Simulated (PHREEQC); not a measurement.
Consider water at 25 °C with 3 mmol/kgw NaHCO3, 0.49 mmol/kgw Na2HPO4 and 1.6 mmol/kgw NaCl. Closed to the air; pH follows from the charge balance.

The numbers come from PHREEQC with the ion-association model, phreeqc.dat.

```
quantity             before     after
-----------------  --------  --------
pH                     8.39      8.48
HPO4-2 (mol/kgw)   0.000462  0.000467
H2PO4- (mol/kgw)    2.39e-5   2.02e-5
NaHPO4- (mol/kgw)   3.62e-6   2.78e-6
PO4-3 (mol/kgw)     7.78e-8   9.17e-8
```

### Question
What was changed between the two runs?
A) NaHCO3 from 0.003 to 0.0015 mol/kgw
B) Na2HPO4 from 0.00049 to 0.00098 mol/kgw
C) NaHCO3 left out

### Answer
A, NaHCO3 from 0.003 to 0.0015 mol/kgw

This is a speciation only: nothing precipitates in the calculation.
